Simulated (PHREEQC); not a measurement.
PHREEQC input (ion-association model, phreeqc.dat):

```
SOLUTION 1
  temp 20
  units mol/kgw
  pH 7 charge
  Br 0.14
  K 0.14
END
```

Output:

```
Initial solution 1.

-----------------------------Solution composition------------------------------

	Elements           Molality       Moles

	Br                1.400e-01   1.400e-01
	K                 1.400e-01   1.400e-01

----------------------------Description of solution----------------------------

                                       pH  =   7.062      Charge balance
                                       pe  =   4.000
    Specific Conductance (µS/cm,  20°C)  = 15101
                        Density (g/cm³)  =   1.01008
                               Volume (L)  =   1.00652
                        Activity of water  =   0.995
                 Ionic strength (mol/kgw)  =   1.400e-01
                       Mass of water (kg)  =   1.000e+00
                 Total alkalinity (eq/kg)  =  -1.225e-17
                       Temperature (°C)  =  20.00
                  Electrical balance (eq)  =  -9.538e-13
 Percent error, 100*(Cat-|An|)/(Cat+|An|)  =  -0.00
                               Iterations  =   4
                                  Total H  = 1.110124e+02
                                  Total O  = 5.550622e+01

----------------------------Distribution of species----------------------------

                                               Log       Log       Log    mole V
   Species          Molality    Activity  Molality  Activity     Gamma  cm³/mol

   H+              1.066e-07   8.668e-08    -6.972    -7.062    -0.090      0.00
   OH-             1.066e-07   7.860e-08    -6.972    -7.105    -0.132     -3.87
   H2O             5.551e+01   9.952e-01     1.744    -0.002     0.000     18.05
Br            1.400e-01
   Br-             1.400e-01   1.018e-01    -0.854    -0.992    -0.138     24.60
H(0)          1.083e-25
   H2              5.417e-26   5.595e-26   -25.266   -25.252     0.014     28.61
K             1.400e-01
   K+              1.400e-01   1.037e-01    -0.854    -0.984    -0.130      9.11
O(0)          0.000e+00
   O2              0.000e+00   0.000e+00   -43.535   -43.521     0.014     29.98

------------------------------Saturation indices-------------------------------

  Phase               SI** log IAP   log K(293 K,   1 atm)

  H2(g)           -22.16    -25.25   -3.09  H2
  H2O(g)           -1.64     -0.00    1.63  H2O
  O2(g)           -40.67    -43.52   -2.85  O2

**For a gas, SI = log10(fugacity). Fugacity = pressure * phi / 1 atm.
  For ideal gases, phi = 1.
```

No solid was allowed to form. Complexes and solids missing from the database can't appear. Rows of some solids may be left out of the saturation table. The pe isn't typed and stays at its default of 4, so the indices of metals, sulfur and redox gases mean little.
